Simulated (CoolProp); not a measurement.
The fluid at 298.15 K and 0.325 MPa is throttled through a valve to 0.0308 MPa with no heat exchange. The same conditions are run with several fluids, on thermodynamics alone (safety and materials aside).

Computed with CoolProp (reference Helmholtz-energy equation of state of each fluid (R1234yf: Lemmon 2022; dimethyl ether: Wu 2011; cyclopropane: Polt 1992; CH2F2 (R32): Tillner-Roth 1997; R143a: Lemmon and Jacobsen 2000)). The equations of Platzer and Polt are older, rougher fits.

```
fluid           temperature change (K)  final density (kg/m³)
--------------  ----------------------  ---------------------
R1234yf                           -5.7                   1.45
dimethyl ether                    -7.5                  0.591
cyclopropane                      -7.5                  0.539
CH2F2 (R32)                       -7.8                  0.667
R143a                             -5.8                   1.07
```
